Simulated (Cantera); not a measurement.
Charge: 1 mol SiH₄, 1.1 mol CH₄, a varied amount of H₂, held at 0.100 bar.

Equilibrium computed with Cantera from the NASA thermochemical tables; the gas is ideal and each condensed phase is pure. Candidate condensed phases: C, C₆H₆, C₇H₈, C₈H₁₈, Si, SiC; 87 gas species. Kinetics and transport are ignored.

Stable condensed phases, one row left out:

```
T in °C \ n(H₂) in mol
         7.9  11  14  19  26  35  47
   2177    A   A   A   A   A   A   A
   2077    B   A   A   A   A   A   A
   1977    B   B   A   A   A   A   A
   1877    B   B   B   B   A   A   A
   1777    B   B   B   B   B   B   A
   1577    B   B   B   B   B   B   B
   1477    B   B   B   B   B   B   B
   1377    B   B   B   B   B   B   B
   1277    B   B   B   B   B   B   B
   1177    B   B   B   B   B   B   B
   1077    B   B   B   B   B   B   B
```

A: SiC; B: C + SiC.

Question: Give the row for 1677 °C.

Answer: 7.9: C + SiC; 11: C + SiC; 14: C + SiC; 19: C + SiC; 26: C + SiC; 35: C + SiC; 47: C + SiC.
